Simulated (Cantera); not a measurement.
Standard-state values (1 bar) from the NASA 1993 polynomials, evaluated with Cantera. Values are per mole of reaction as written; species without (g) are pure solids or liquids, kept so even where they would boil at 1 bar. VN, VO: taken at fixed stoichiometry.

Between 300 and 1673 K, where is each reaction favourable under standard conditions?
- 2 NO2(g) + VN ⇌ 3 NO(g) + VO


- 2 NO2(g) + VN ⇌ 3 NO(g) + VO: ΔG° is -55 kJ at 300 K and -281 kJ at 1673 K; it stays negative (K > 1). ΔH° is -1 kJ and ΔS° 167 J/K at 1673 K.
